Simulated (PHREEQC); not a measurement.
Part of a PHREEQC output (ion-association model, phreeqc.dat) (species under 1e-09 mol/kgw left out):

```
Initial solution 1.

-----------------------------Solution composition------------------------------

	Elements           Molality       Moles

	B                 1.200e-03   1.200e-03
	F                 4.800e-03   4.800e-03
	Na                1.200e-03   1.200e-03

----------------------------Description of solution----------------------------

                                       pH  =   3.121      Charge balance
                                       pe  =   4.000
    Specific Conductance (µS/cm,  25°C)  = 407
                        Density (g/cm³)  =   0.99717
                               Volume (L)  =   1.00301
                        Activity of water  =   1.000
                 Ionic strength (mol/kgw)  =   1.992e-03
                       Mass of water (kg)  =   1.000e+00
                 Total alkalinity (eq/kg)  =  -3.600e-03
                       Temperature (°C)  =  25.00
                  Electrical balance (eq)  =   4.437e-14
 Percent error, 100*(Cat-|An|)/(Cat+|An|)  =   0.00
                               Iterations  =  11
                                  Total H  = 1.110174e+02
                                  Total O  = 5.550869e+01

----------------------------Distribution of species----------------------------

                                               Log       Log       Log    mole V
   Species          Molality    Activity  Molality  Activity     Gamma  cm³/mol

   H+              7.933e-04   7.574e-04    -3.101    -3.121    -0.020      0.00
   H2O             5.551e+01   9.999e-01     1.744    -0.000     0.000     18.07
B             1.200e-03
   H3BO3           7.637e-04   7.640e-04    -3.117    -3.117     0.000     39.23
   BF4-            3.112e-04   2.962e-04    -3.507    -3.528    -0.021     (0)
   BF3OH-          6.856e-05   6.525e-05    -4.164    -4.185    -0.021     (0)
   BF2(OH)2-       5.612e-05   5.341e-05    -4.251    -4.272    -0.021     (0)
   BF(OH)3-        4.701e-07   4.474e-07    -6.328    -6.349    -0.021     (0)
F             4.800e-03
   HF              1.670e-03   1.671e-03    -2.777    -2.777     0.000     12.50
   F-              1.546e-03   1.471e-03    -2.811    -2.832    -0.022     -1.30
   BF4-            3.112e-04   2.962e-04    -3.507    -3.528    -0.021     (0)
   BF3OH-          6.856e-05   6.525e-05    -4.164    -4.185    -0.021     (0)
   BF2(OH)2-       5.612e-05   5.341e-05    -4.251    -4.272    -0.021     (0)
   HF2-            9.908e-06   9.429e-06    -5.004    -5.026    -0.021     22.07
   NaF             9.658e-07   9.663e-07    -6.015    -6.015     0.000      7.26
   BF(OH)3-        4.701e-07   4.474e-07    -6.328    -6.349    -0.021     (0)
Na            1.200e-03
   Na+             1.199e-03   1.142e-03    -2.921    -2.942    -0.021     -1.46
   NaF             9.658e-07   9.663e-07    -6.015    -6.015     0.000      7.26

------------------------------Saturation indices-------------------------------

  Phase               SI** log IAP   log K(298 K,   1 atm)

  H2(g)           -14.29    -17.39   -3.10  H2
  H2O(g)           -1.50     -0.00    1.50  H2O
  O2(g)           -54.71    -57.60   -2.89  O2

**For a gas, SI = log10(fugacity). Fugacity = pressure * phi / 1 atm.
  For ideal gases, phi = 1.
```

Problem. What share of the F does its main species hold, and what mean charge does dissolved F carry?

Solution. HF holds 35 % of the F; over all its species the charge per F is -0.42.

This is a speciation only: nothing precipitates in the calculation. Species that the database lacks are ignored. Real BF4- forms and hydrolyses slowly; the run takes it at equilibrium. Rows of some solids may be left out of the saturation table. The pe isn't typed and stays at its default of 4, so the indices of metals, sulfur and redox gases mean little. The printed conductance leaves out ions that have no diffusion coefficient in the database.
